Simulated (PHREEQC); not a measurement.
Part of a PHREEQC output (ion-association model, phreeqc.dat) (species under 1e-09 mol/kgw left out):

```
Initial solution 1.

-----------------------------Solution composition------------------------------

	Elements           Molality       Moles

	C(4)              5.000e-04   5.000e-04
	Cl                8.000e-02   8.000e-02
	Mg                4.000e-02   4.000e-02
	Si                6.500e-07   6.500e-07

----------------------------Description of solution----------------------------

                                       pH  =   4.797      Charge balance
                                       pe  =   4.000
    Specific Conductance (µS/cm,  20°C)  = 7025
                        Density (g/cm³)  =   1.00139
                               Volume (L)  =   1.00244
                        Activity of water  =   0.998
                 Ionic strength (mol/kgw)  =   1.200e-01
                       Mass of water (kg)  =   1.000e+00
                 Total alkalinity (eq/kg)  =   1.146e-15
                       Total CO2 (mol/kg)  =   5.000e-04
                       Temperature (°C)  =  20.00
                  Electrical balance (eq)  =  -6.253e-15
 Percent error, 100*(Cat-|An|)/(Cat+|An|)  =  -0.00
                               Iterations  =   7
                                  Total H  = 1.110125e+02
                                  Total O  = 5.550724e+01

----------------------------Distribution of species----------------------------

                                               Log       Log       Log    mole V
   Species          Molality    Activity  Molality  Activity     Gamma  cm³/mol

   H+              1.950e-05   1.597e-05    -4.710    -4.797    -0.087      0.00
   H2O             5.551e+01   9.980e-01     1.744    -0.001     0.000     18.05
C(4)          5.000e-04
   CO2             4.805e-04   4.940e-04    -3.318    -3.306     0.012     34.19
   HCO3-           1.645e-05   1.281e-05    -4.784    -4.892    -0.109     24.85
   MgHCO3+         3.037e-06   2.301e-06    -5.518    -5.638    -0.120      5.51
   (CO2)2          3.676e-09   3.779e-09    -8.435    -8.423     0.012     68.37
Cl            8.000e-02
   Cl-             8.000e-02   6.040e-02    -1.097    -1.219    -0.122     18.19
Mg            4.000e-02
   Mg+2            4.000e-02   1.565e-02    -1.398    -1.805    -0.407    -20.93
   MgHCO3+         3.037e-06   2.301e-06    -5.518    -5.638    -0.120      5.51
   MgOH+           2.830e-09   2.244e-09    -8.548    -8.649    -0.101     (0)
Si            6.500e-07
   H4SiO4          6.500e-07   6.682e-07    -6.187    -6.175     0.012     52.53

------------------------------Saturation indices-------------------------------

  Phase               SI** log IAP   log K(293 K,   1 atm)

  Chalcedony       -2.56     -6.17   -3.61  SiO2
  Chrysotile      -21.82     11.01   32.83  Mg3Si2O5(OH)4
  CO2(g)           -1.90     -3.31   -1.41  CO2
  H2(g)           -17.63    -20.72   -3.09  H2
  H2O(g)           -1.63     -0.00    1.63  H2O
  O2(g)           -49.73    -52.58   -2.85  O2
  Quartz           -2.12     -6.17   -4.06  SiO2
  Sepiolite       -18.84     -2.95   15.89  Mg2Si3O7.5OH:3H2O
  Sepiolite(d)    -21.61     -2.95   18.66  Mg2Si3O7.5OH:3H2O
  SiO2(a)          -3.42     -6.17   -2.75  SiO2
  Talc            -23.31     -1.33   21.98  Mg3Si4O10(OH)2

**For a gas, SI = log10(fugacity). Fugacity = pressure * phi / 1 atm.
  For ideal gases, phi = 1.
```

What share of the C does its main species hold, and what mean charge does dissolved C carry?

CO2 holds 96 % of the C; over all its species the charge per C is -0.03.

This is a speciation only: nothing precipitates in the calculation. Rows of some solids may be left out of the saturation table. The pe isn't typed and stays at its default of 4, so the indices of metals, sulfur and redox gases mean little.
